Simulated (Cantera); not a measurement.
Input: 1 mol C₂F₆, 0.062 mol F₂, at 1902 °C and 7.50 Torr.

Method: chemical equilibrium by Gibbs-energy minimisation in Cantera with the NASA 1993 tables (ideal gas, pure condensed phases). Candidate condensed phases: C; 13 gas species. The feed counts by its element totals alone. The tables' values for C₂F₄ are old estimates; treat these amounts as uncertain. Gases not in the tables: C₂F₆ and larger saturated fluorocarbons. Kinetics and transport are ignored.

Base state: CF₄ 0.533, CF₂ 0.307, F 0.142, CF₃ 0.0170, CF 0.00145, C₂F₄ 1.21e-5 (mole fractions); condensed: C(graphite).

Problem. What changes in the equilibrium state with this change: C₂F₆ replaced by CHF₃?

Solution. 
```csv
species,before,after
HF,0,0.543
CF₂,0.307,0.173
CF₄,0.533,0.169
CF₃,0.0170,0.00718
F,0.142,0.106
C₂F₄,1.21e-5,3.86e-6
CF,0.00145,0.00109
"C(graphite), mol",0.211,0.353
```
Further candidate phases: C₆H₆, C₇H₈, C₈H₁₈.

Problem. What changes in the equilibrium state with this change: pressure from 7.50 Torr to 75.0 Torr?

Solution. 
```json
[
 {"species": "CF₄", "before": "0.533", "after": "0.836"},
 {"species": "CF₂", "before": "0.307", "after": "0.122"},
 {"species": "F", "before": "0.142", "after": "0.0282"},
 {"species": "CF₃", "before": "0.0170", "after": "0.0134"},
 {"species": "CF", "before": "0.00145", "after": "0.000288"},
 {"species": "C₂F₄", "before": "1.21e-5", "after": "1.90e-5"},
 {"species": "C(graphite), mol", "before": "0.211", "after": "0.373"}
]
```
